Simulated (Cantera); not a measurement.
A Cantera script and its output.

```python
import numpy as np
import cantera as ct

gas = ct.Solution("gri30.yaml")
gas.TPX = 1350, 1000000, {'C2H4': 0.027, 'O2': 0.0036, 'N2': 1}
reactor = ct.IdealGasConstPressureReactor(gas, energy="off", clone=False)
net = ct.ReactorNet([reactor])
net.rtol, net.atol = 1e-08, 1e-18
show = ['C2H4', 'O2', 'CH3', 'NO', 'CH2']
times = np.geomspace(0.0002, 30, 12)

steps = ct.SolutionArray(gas, extra=["t"])
rows = []
print(f"{'t/s':>10s}{'T/K':>9s}{'P/Pa':>11s}" + "".join(f"{s:>11s}" for s in show))
for t in times:
    while net.time < t:
        t_next = net.step()
        steps.append(gas.state, t=t_next)
    rows.append([np.interp(t, steps.t, y) for y in (steps.T, steps.P, *steps(*show).X.T)])
    print(f"{t:10.3e}{rows[-1][0]:9.1f}{rows[-1][1]:11.4g}" + "".join(f"{x:11.3e}" for x in rows[-1][2:]))
rate = np.gradient(steps.T, steps.t)
print("integrator steps:", len(steps.t))
if steps.T.max() > steps.T[0] + 200:
    print(f"time of steepest temperature rise: {steps.t[rate.argmax()]:.4e} s")
gas.TPX = 1350, 1000000, {'C2H4': 0.027, 'O2': 0.0036, 'N2': 1}
gas.equilibrate("TP")
print(f"equilibrium (TP): T = {gas.T:.1f} K  " + "  ".join(f"{s} {gas[s].X[0]:.3e}" for s in show))
```

Result:

```
       t/s      T/K       P/Pa       C2H4         O2        CH3         NO        CH2
 2.000e-04   1350.0      1e+06  2.022e-02  8.109e-04  3.816e-05  5.993e-09  2.596e-07
 5.910e-04   1350.0      1e+06  1.797e-02  2.430e-04  1.430e-05  3.749e-09  7.721e-08
 1.746e-03   1350.0      1e+06  1.581e-02  5.755e-05  6.567e-06  1.887e-09  3.027e-08
 5.160e-03   1350.0      1e+06  1.293e-02  7.119e-06  3.269e-06  9.638e-10  9.461e-09
 1.525e-02   1350.0      1e+06  9.439e-03  3.457e-07  1.551e-06  6.584e-10  1.232e-09
 4.506e-02   1350.0      1e+06  6.351e-03  3.735e-09  9.806e-07  5.341e-10  3.455e-11
 1.332e-01   1350.0      1e+06  4.672e-03  3.195e-13  8.816e-07  3.343e-10  1.142e-11
 3.935e-01   1350.0      1e+06  4.309e-03  2.205e-18  9.228e-07  9.564e-11  1.067e-11
 1.163e+00   1350.0      1e+06  3.911e-03  1.736e-18  9.990e-07  5.098e-12  9.748e-12
 3.436e+00   1350.0      1e+06  3.367e-03  1.483e-18  1.081e-06  3.263e-13  8.775e-12
 1.015e+01   1350.0      1e+06  2.942e-03  1.447e-18  1.154e-06  3.685e-13  8.199e-12
 3.000e+01   1350.0      1e+06  2.848e-03  1.175e-18  1.178e-06  3.743e-13  7.631e-12
integrator steps: 2218
equilibrium (TP): T = 1350.0 K  C2H4 1.059e-03  O2 3.198e-27  CH3 8.458e-07  NO 7.325e-17  CH2 3.280e-12
```

Computed with Cantera and GRI-Mech 3.0 (53 species, 325 reactions). GRI-Mech 3.0 was tuned for natural gas; its chemistry of ethylene as a main component is partial and can be far from experiment. GRI-Mech 3.0 stops at C3 and has no aromatics, soot or wall deposition, so with more carbon than oxygen in the feed, carbon stays in small species such as C2H2 where larger ones or solid carbon would form.
